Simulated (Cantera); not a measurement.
Dilute partial oxidation

An isothermal, constant-pressure homogeneous reactor starts with C₂H₆ : O₂ : N₂ = 0.005 : 0.027 : 1 (molar parts), equivalence ratio 0.65, at 925 K and 1.00 atm.

Model: GRI-Mech 3.0 (53 species, 325 reactions), integrated in Cantera. Below about 1000 K GRI-Mech 3.0 lacks low-temperature oxidation paths. The temperature is held fixed by assumption; the heat of reaction is taken as removed at once.

| t (s) | x C₂H₆ | x O₂ | x CH₂CO | x NO₂ | x CH₃ | x H₂O |
|---|---|---|---|---|---|---|
| 1.00e-5 | 0.00484 | 0.0262 | <1e-12 | <1e-12 | 2.82e-12 | <1e-12 |
| 2.68e-5 | 0.00484 | 0.0262 | <1e-12 | <1e-12 | 7.55e-12 | <1e-12 |
| 7.20e-5 | 0.00484 | 0.0262 | <1e-12 | <1e-12 | 2.02e-11 | <1e-12 |
| 0.000193 | 0.00484 | 0.0262 | <1e-12 | <1e-12 | 5.34e-11 | <1e-12 |
| 0.000518 | 0.00484 | 0.0262 | <1e-12 | <1e-12 | 1.39e-10 | <1e-12 |
| 0.00139 | 0.00484 | 0.0262 | <1e-12 | <1e-12 | 3.41e-10 | 3.94e-12 |
| 0.00373 | 0.00484 | 0.0262 | <1e-12 | <1e-12 | 7.33e-10 | 2.48e-11 |
| 0.0100 | 0.00484 | 0.0262 | <1e-12 | <1e-12 | 1.19e-9 | 1.30e-10 |
| 0.0268 | 0.00484 | 0.0262 | <1e-12 | <1e-12 | 1.34e-9 | 5.40e-10 |
| 0.0720 | 0.00484 | 0.0262 | <1e-12 | <1e-12 | 1.31e-9 | 2.04e-9 |
| 0.193 | 0.00484 | 0.0262 | <1e-12 | <1e-12 | 1.21e-9 | 1.02e-8 |
| 0.518 | 0.00484 | 0.0262 | <1e-12 | <1e-12 | 1.03e-9 | 9.58e-8 |
| 1.39 | 0.00484 | 0.0262 | 2.45e-11 | <1e-12 | 7.67e-10 | 1.30e-6 |
| 3.73 | 0.00482 | 0.0262 | 3.10e-9 | <1e-12 | 4.78e-10 | 1.87e-5 |
| 10.0 | 0.00436 | 0.0259 | 1.77e-6 | <1e-12 | 4.52e-10 | 0.000462 |
x: mole fraction; the columns are a selection and need not sum to one.

Equilibrium at this temperature and pressure: C₂H₆ <1e-12, O₂ 0.00918, CH₂CO <1e-12, NO₂ 5.94e-8, CH₃ <1e-12, H₂O 0.0145 (gas phase only).
